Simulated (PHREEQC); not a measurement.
# Alkaline etch or developer (model solution)

Make-up at 50 °C: 0.0006 mol/kgw KOH, 0.00082 mol/kgw K2SiO3 and 0.01 mol/kgw K3PO4. Closed to the air; pH follows from the charge balance.

Equilibrium calculation in PHREEQC: ion-association model, phreeqc.dat.

**Question.** Give the saturation index SI = log(IAP/K) of Quartz (SiO2), SiO2(a) (SiO2), Chalcedony (SiO2), before anything precipitates. Which could form?

**Answer.** Quartz -1.20; SiO2(a) -2.31; Chalcedony -1.55. All of them are undersaturated. (pH 11.13.)

Away from 25 °C the constants follow the database's enthalpies or fits; those with neither stay at their 25 °C values.
